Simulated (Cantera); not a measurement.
Feed: 1 mol Ti, 12 mol N2, 260 mol H2, held at 1598 K and 0.140 bar.

These are equilibrium values from Cantera (NASA tables, ideal gas, pure condensed phases), not measurements of a reactor. Candidate condensed phases: Ti, TiN; 10 gas species. TiN: taken at fixed stoichiometry. Equilibrium is a limit: real reactors are often held back by kinetics, nucleation or transport.

Base state: H2 0.958, N2 0.0424, H 0.000139 (mole fractions); condensed: TiN(s).

### Question
What changes in the equilibrium state with this change: Ti replaced by Ti(OiPr)4?

### Answer
```csv
species,before,after
H2,0.958,0.944
N2,0.0424,0.0412
CO,0,0.0138
HCN,0,0.000399
CH4,0,0.000206
C2H2 (acetylene),0,2.54e-5
H,0.000139,0.000138
"TiN(s), mol",1.00,0
"C(graphite), mol",0,6.81
"TiC(s), mol",0,1.00
```
The feed counts by its element totals alone. TiC: taken at fixed stoichiometry. Further candidate phases: C, C6H6, C7H8, C8H18, H2O, TiC, TiO, TiO2, Ti2O3, Ti3O5, Ti4O7.
